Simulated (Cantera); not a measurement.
A freely propagating, adiabatic, planar premixed flame of C2H6 : O2 : N2 = 1 : 2.92 : 11.1 (molar parts), equivalence ratio 1.2, unburnt at 350 K and 1.20 bar; mixture-averaged transport, grid criteria slope 0.08 and curve 0.16, no radiation.

Cantera simulation using GRI-Mech 3.0 (53 species, 325 reactions); the numbers are that mechanism's predictions, not measurements. Burning velocities carry a grid error of a few per cent, more on coarse grids.

### Question
How do the results move with these cheaper or finer settings: unity-Lewis-number transport; multicomponent transport; multicomponent+Soret transport; grid criteria slope 0.5, curve 1; grid criteria slope 0.25, curve 0.5; grid criteria slope 0.03, curve 0.06?

### Answer
| setting | laminar burning velocity | thermal thickness | peak x(H) | peak x(HCO) | grid points |
|---|---|---|---|---|---|
| as above | 50.1 cm/s | 0.308 mm | 0.00951 | 6.06e-5 | 149 |
| unity-Lewis-number transport | 33.7 cm/s | 0.405 mm | 0.0114 | 4.36e-5 | 148 |
| multicomponent transport | 50.1 cm/s | 0.313 mm | 0.00953 | 6.06e-5 | 150 |
| multicomponent+Soret transport | 49.7 cm/s | 0.312 mm | 0.00957 | 6.11e-5 | 150 |
| grid criteria slope 0.5, curve 1 | 53.9 cm/s | 0.343 mm | 0.00995 | 5.87e-5 | 36 |
| grid criteria slope 0.25, curve 0.5 | 51.6 cm/s | 0.319 mm | 0.00971 | 5.98e-5 | 60 |
| grid criteria slope 0.03, curve 0.06 | 49.4 cm/s | 0.306 mm | 0.00939 | 6.05e-5 | 367 |
The base run took around 8 core-seconds (rough).
Unity Lewis numbers drop preferential diffusion, which matters most where H2 and H carry the flame; Soret adds thermal diffusion.
